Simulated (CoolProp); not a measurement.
A single-stage vapour-compression cycle with the fluid: evaporating at 305.15 K (dew point), condensing at 370.15 K (bubble point), superheat 8 K, subcooling 8 K, compressor efficiency 0.7, no pressure losses. The same conditions are run with several fluids, on thermodynamics alone (safety and materials aside).

Model: reference Helmholtz-energy equation of state of each fluid (R1234ze(E): Thol 2016; R1336mzz(E): Akasaka 2023; R123: Younglove 1994; n-perfluoropentane: Gao 2022; n-hexane: Thol 2019; dimethyl ether: Wu 2011), in CoolProp.

Task: Rank R1234ze(E), R1336mzz(E), R123, n-perfluoropentane, n-hexane, dimethyl ether by cooling COP, highest first.

Result: R123 (2.58), n-hexane (2.56), dimethyl ether (2.35), R1336mzz(E) (2.12), R1234ze(E) (1.97), n-perfluoropentane (1.65)

```
fluid               pressure ratio  discharge temperature (K)  refrigerating effect (kJ/kg)  volumetric capacity (kJ/m³)
------------------  --------------  -------------------------  ----------------------------  ---------------------------
R1234ze(E)                    4.65                      384.6                          81.1                         2510
R1336mzz(E)                   5.71                      373.3                          72.5                         1220
R123                          6.24                      384.1                           113                          817
n-perfluoropentane            6.44                      370.1                          32.5                          425
n-hexane                      8.41                      370.1                           236                          216
dimethyl ether                4.33                      401.6                           249                         3610
```

The compression ends wet for: n-perfluoropentane; n-hexane.
